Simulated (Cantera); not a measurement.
A closed system holds: 1 mol SiC, 0.21 mol CO2, 310 mol N2, held at 0.700 bar.

Equilibrium computed with Cantera from the NASA thermochemical tables; the gas is ideal and each condensed phase is pure. Candidate condensed phases: C, Si, SiC, SiO2, Si2N2O, Si3N4; 34 gas species. Mutual solubility and eutectic melting of coexisting phases are not modelled. The numbers say what is thermodynamically allowed, not how fast it happens.

log p: log10 of the partial pressure in bar; n: condensed amount in mol.

```json
[
 {"T (K)": "1600", "log p N2": "-0.16", "log p CO": "-3.39", "log p SiO": "-6.20", "log p Si": "-9.26", "n C(graphite)": "1.03", "n Si2N2O(s)": "0.241", "n Si3N4(s)": "0.173", "n SiC(s)": "0"},
 {"T (K)": "1625", "log p N2": "-0.16", "log p CO": "-3.23", "log p SiO": "-5.91", "log p Si": "-8.91", "n C(graphite)": "0.949", "n Si2N2O(s)": "0.158", "n Si3N4(s)": "0.228", "n SiC(s)": "0"},
 {"T (K)": "1650", "log p N2": "-0.16", "log p CO": "-3.07", "log p SiO": "…", "log p Si": "…", "n C(graphite)": "0.834", "n Si2N2O(s)": "…", "n Si3N4(s)": "…", "n SiC(s)": "0"},
 {"T (K)": "1675", "log p N2": "-0.16", "log p CO": "-3.02", "log p SiO": "-5.46", "log p Si": "-8.25", "n C(graphite)": "0.791", "n Si2N2O(s)": "0", "n Si3N4(s)": "0.333", "n SiC(s)": "0"},
 {"T (K)": "1700", "log p N2": "-0.16", "log p CO": "-3.03", "log p SiO": "-5.29", "log p Si": "-7.94", "n C(graphite)": "0", "n Si2N2O(s)": "0", "n Si3N4(s)": "0.0685", "n SiC(s)": "0.792"},
 {"T (K)": "1725", "log p N2": "-0.16", "log p CO": "-3.03", "log p SiO": "…", "log p Si": "…", "n C(graphite)": "0", "n Si2N2O(s)": "0", "n Si3N4(s)": "0.0677", "n SiC(s)": "0.793"},
 {"T (K)": "1750", "log p N2": "-0.16", "log p CO": "-3.03", "log p SiO": "-4.93", "log p Si": "-7.33", "n C(graphite)": "0", "n Si2N2O(s)": "0", "n Si3N4(s)": "0.0665", "n SiC(s)": "0.795"},
 {"T (K)": "1775", "log p N2": "-0.16", "log p CO": "-3.03", "log p SiO": "-4.75", "log p Si": "-7.04", "n C(graphite)": "0", "n Si2N2O(s)": "0", "n Si3N4(s)": "0.0648", "n SiC(s)": "0.798"},
 {"T (K)": "1800", "log p N2": "-0.16", "log p CO": "-3.04", "log p SiO": "-4.59", "log p Si": "-6.76", "n C(graphite)": "0", "n Si2N2O(s)": "0", "n Si3N4(s)": "0.0623", "n SiC(s)": "0.801"},
 {"T (K)": "1825", "log p N2": "-0.16", "log p CO": "-3.04", "log p SiO": "-4.43", "log p Si": "-6.49", "n C(graphite)": "0", "n Si2N2O(s)": "0", "n Si3N4(s)": "0.0589", "n SiC(s)": "0.807"},
 {"T (K)": "1850", "log p N2": "-0.16", "log p CO": "-3.05", "log p SiO": "-4.27", "log p Si": "-6.23", "n C(graphite)": "0", "n Si2N2O(s)": "0", "n Si3N4(s)": "0.0541", "n SiC(s)": "0.814"}
]
```

Q: Fill in the missing entries.

A: 
- 1725, log p SiO: -5.11
- 1725, log p Si: -7.63
- 1650, log p SiO: -5.63
- 1650, log p Si: -8.58
- 1650, n Si2N2O(s): 0.0428
- 1650, n Si3N4(s): 0.304
